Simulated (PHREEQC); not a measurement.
PHREEQC input (ion-association model, wateq4f.dat):

```
SOLUTION 1
  temp 25
  units mmol/kgw
  pH 7 charge
  S(6) 5.7
  N(5) 0.064
  K 0.064
END
```

Output:

```
Initial solution 1.

-----------------------------Solution composition------------------------------

	Elements           Molality       Moles

	K                 6.400e-05   6.400e-05
	N(5)              6.400e-05   6.400e-05
	S(6)              5.700e-03   5.700e-03

----------------------------Description of solution----------------------------

                                       pH  =   2.075      Charge balance
                                       pe  =   4.000
                        Activity of water  =   1.000
                 Ionic strength (mol/kgw)  =   1.296e-02
                       Mass of water (kg)  =   1.000e+00
                 Total alkalinity (eq/kg)  =  -1.140e-02
                       Temperature (°C)  =  25.00
                  Electrical balance (eq)  =   1.240e-16
 Percent error, 100*(Cat-|An|)/(Cat+|An|)  =   0.00
                               Iterations  =  10
                                  Total H  = 1.110238e+02
                                  Total O  = 5.552921e+01

----------------------------Distribution of species----------------------------

                                               Log       Log       Log    mole V
   Species          Molality    Activity  Molality  Activity     Gamma  cm³/mol

   H+              9.299e-03   8.414e-03    -2.032    -2.075    -0.043      0.00
   OH-             1.339e-12   1.189e-12   -11.873   -11.925    -0.051     (0)
   H2O             5.551e+01   9.997e-01     1.744    -0.000     0.000     18.07
H(0)          9.994e-16
   H2              4.997e-16   5.012e-16   -15.301   -15.300     0.001     (0)
K             6.400e-05
   K+              6.299e-05   5.599e-05    -4.201    -4.252    -0.051     (0)
   KSO4-           1.007e-06   9.011e-07    -5.997    -6.045    -0.048     (0)
N(5)          6.400e-05
   NO3-            6.400e-05   5.675e-05    -4.194    -4.246    -0.052     (0)
O(0)          0.000e+00
   O2              0.000e+00   0.000e+00   -61.782   -61.780     0.001     (0)
S(6)          5.700e-03
   SO4-2           3.598e-03   2.290e-03    -2.444    -2.640    -0.196     (0)
   HSO4-           2.101e-03   1.874e-03    -2.678    -2.727    -0.050     (0)
   KSO4-           1.007e-06   9.011e-07    -5.997    -6.045    -0.048     (0)

------------------------------Saturation indices-------------------------------

  Phase               SI** log IAP   log K(298 K,   1 atm)

  H2(g)           -12.15    -15.30   -3.15  H2
  H2O(g)           -1.51     -0.00    1.51  H2O
  O2(g)           -58.89    -61.78   -2.89  O2

**For a gas, SI = log10(fugacity). Fugacity = pressure * phi / 1 atm.
  For ideal gases, phi = 1.
```

This is a speciation only: nothing precipitates in the calculation. Rows of some solids may be left out of the saturation table. The pe isn't typed and stays at its default of 4, so the indices of metals, sulfur and redox gases mean little.
